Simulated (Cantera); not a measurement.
An adiabatic, constant-pressure homogeneous reactor starts with C₂H₄ : O₂ : N₂ = 1 : 3 : 11.3 (molar parts), equivalence ratio 1.0, at 1525 K and 101000 Pa. Integrator tolerance rtol = 1e-08.

Detailed kinetics in Cantera: GRI-Mech 3.0 (53 species, 325 reactions). GRI-Mech 3.0 was tuned for natural gas; its chemistry of ethylene as a main component is partial and can be far from experiment.

**Question.** What does this change do: initial temperature 1525 to 1575 K?

**Answer.** 
```csv
quantity,before,after
time of steepest temperature rise,31.2 µs,25.8 µs
temperature at 0.400 s,2820 K,2836 K
equilibrium temperature,2820 K,2836 K
x(C₂H₄) at 0.400 s,<1e-12 (gas-phase equilibrium <1e-12),<1e-12 (gas-phase equilibrium <1e-12)
x(O₂) at 0.400 s,0.0252 (gas-phase equilibrium 0.0252),0.0257 (gas-phase equilibrium 0.0257)
x(NO) at 0.400 s,0.0123 (gas-phase equilibrium 0.0123),0.0127 (gas-phase equilibrium 0.0127)
x(C₂H₆) at 0.400 s,<1e-12 (gas-phase equilibrium <1e-12),<1e-12 (gas-phase equilibrium <1e-12)
x(C₂H₂) at 0.400 s,<1e-12 (gas-phase equilibrium <1e-12),<1e-12 (gas-phase equilibrium <1e-12)
x(N₂O) at 0.400 s,6.51e-7 (gas-phase equilibrium 6.51e-7),6.71e-7 (gas-phase equilibrium 6.71e-7)
x(NO₂) at 0.400 s,2.84e-6 (gas-phase equilibrium 2.84e-6),2.92e-6 (gas-phase equilibrium 2.92e-6)
```
